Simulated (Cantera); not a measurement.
# Reactions in the system Cr-H-N

Standard-state values (1 bar) from the NASA 1993 polynomials, evaluated with Cantera. Values are per mole of reaction as written; species without (g) are pure solids or liquids, kept so even where they would boil at 1 bar.

2 Cr2N + 2 NH3(g) → 4 CrN + 3 H2(g)

```csv
T (K),ΔH° (kJ),ΔS° (J/K),ΔG° (kJ),log10 K
350,-122.1,38.3,-135.5,20.22
425,-117.2,51.0,-138.9,17.07
500,-113.3,59.5,-143.1,14.94
575,-110.0,65.7,-147.8,13.42
650,-107.2,70.2,-152.9,12.28
725,-104.8,73.7,-158.3,11.40
800,-102.8,76.3,-163.9,10.70
875,-101.2,78.2,-169.7,10.13
950,-100.1,79.5,-175.6,9.66
```

Cr + NH3(g) → 3 H(g) + CrN

```tsv
T (K)	ΔH° (kJ)	ΔS° (J/K)	ΔG° (kJ)	log10 K
350	585.4	173.4	524.7	-78.30
425	589.0	182.9	511.3	-62.84
500	592.4	190.1	497.3	-51.95
575	595.5	196.0	482.8	-43.86
650	598.4	200.8	467.9	-37.60
725	601.2	204.8	452.7	-32.62
800	603.8	208.2	437.2	-28.55
875	606.2	211.1	421.5	-25.16
950	608.5	213.6	405.6	-22.30
```
